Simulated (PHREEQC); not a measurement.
Predominance of Mn at 25 °C: total Mn 1e-07 mol/kgw, Cl 0.054, in an inert sodium salt; pH is set by adding NaOH or an inert acid, and the ionic strength runs from 0.17 to 0.32 mol/kgw over the map. No CO2 enters from the air. The second axis is pe, inside the stability field of water, with full redox equilibrium. Only these solids could form: Pyrochroite, Pyrolusite, Manganite, Hausmannite, Bixbyite.  Each point names the form that holds most of the Mn.

Model: ion-association model, wateq4f.dat, run in PHREEQC.

Q: At pe = 2, how does the predominant form change with pH (grid from 1 to 13, step 1)?

A: Mn+2 at pH 1 to 10; Hausmannite (solid) at pH 11 to 12; Bixbyite (solid) at pH 13.

Q: At pe = 3.5, how does the predominant form change with pH (grid from 1 to 13, step 1)?

A: Mn+2 at pH 1 to 9; Hausmannite (solid) at pH 10 to 11; Bixbyite (solid) at pH 12; Pyrolusite (solid) at pH 13.

Phases and species missing from the database can't appear, and slow reactions may keep a real system off this map.  Bromine and chlorine redox is not in the database.
